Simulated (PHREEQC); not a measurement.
PHREEQC input (ion-association model, phreeqc.dat):

```
SOLUTION 1
  temp 30
  units mmol/kgw
  pH 7 charge
  C(4) 1
  Li 2
  S(-2) 0.0087
END
```

Output:

```
Initial solution 1.

-----------------------------Solution composition------------------------------

	Elements           Molality       Moles

	C(4)              1.000e-03   1.000e-03
	Li                2.000e-03   2.000e-03
	S(-2)             8.700e-06   8.700e-06

----------------------------Description of solution----------------------------

                                       pH  =  10.397      Charge balance
                                       pe  =   4.000
    Specific Conductance (µS/cm,  30°C)  = 274
                        Density (g/cm³)  =   0.99572
                               Volume (L)  =   1.00438
                        Activity of water  =   1.000
                 Ionic strength (mol/kgw)  =   2.603e-03
                       Mass of water (kg)  =   1.000e+00
                 Total alkalinity (eq/kg)  =   2.000e-03
                       Total CO2 (mol/kg)  =   1.000e-03
                       Temperature (°C)  =  30.00
                  Electrical balance (eq)  =   1.804e-14
 Percent error, 100*(Cat-|An|)/(Cat+|An|)  =   0.00
                               Iterations  =   8
                                  Total H  = 1.110132e+02
                                  Total O  = 5.550960e+01

----------------------------Distribution of species----------------------------

                                               Log       Log       Log    mole V
   Species          Molality    Activity  Molality  Activity     Gamma  cm³/mol

   OH-             3.882e-04   3.666e-04    -3.411    -3.436    -0.025     -3.93
   H+              4.220e-11   4.004e-11   -10.375   -10.397    -0.023      0.00
   H2O             5.551e+01   9.999e-01     1.744    -0.000     0.000     18.09
C(4)          1.000e-03
   CO3-2           6.031e-04   4.832e-04    -3.220    -3.316    -0.096     -4.91
   HCO3-           3.968e-04   3.754e-04    -3.401    -3.425    -0.024     25.03
   CO2             3.199e-08   3.200e-08    -7.495    -7.495     0.000     34.68
   (CO2)2          2.206e-17   2.207e-17   -16.656   -16.656     0.000     69.35
H(0)          2.160e-32
   H2              1.080e-32   1.081e-32   -31.967   -31.966     0.000     28.60
Li            2.000e-03
   Li+             2.000e-03   1.893e-03    -2.699    -2.723    -0.024     -1.52
O(0)          2.756e-27
   O2              1.378e-27   1.379e-27   -26.861   -26.861     0.000     30.77
S(-2)         8.700e-06
   HS-             8.654e-06   8.174e-06    -5.063    -5.088    -0.025     20.82
   S-2             4.316e-08   3.453e-08    -7.365    -7.462    -0.097     (0)
   H2S             2.479e-09   2.480e-09    -8.606    -8.605     0.000     37.18

------------------------------Saturation indices-------------------------------

  Phase               SI** log IAP   log K(303 K,   1 atm)

  CO2(g)           -5.97     -7.49   -1.52  CO2
  H2(g)           -28.85    -31.97   -3.11  H2
  H2O(g)           -1.38     -0.00    1.38  H2O
  H2S(g)           -7.50    -15.49   -7.98  H2S
  O2(g)           -23.93    -26.86   -2.93  O2
  Sulfur           15.42     20.19    4.77  S

**For a gas, SI = log10(fugacity). Fugacity = pressure * phi / 1 atm.
  For ideal gases, phi = 1.
```

No solid was allowed to form. Rows of some solids may be left out of the saturation table. The pe isn't typed and stays at its default of 4, so the indices of metals, sulfur and redox gases mean little.
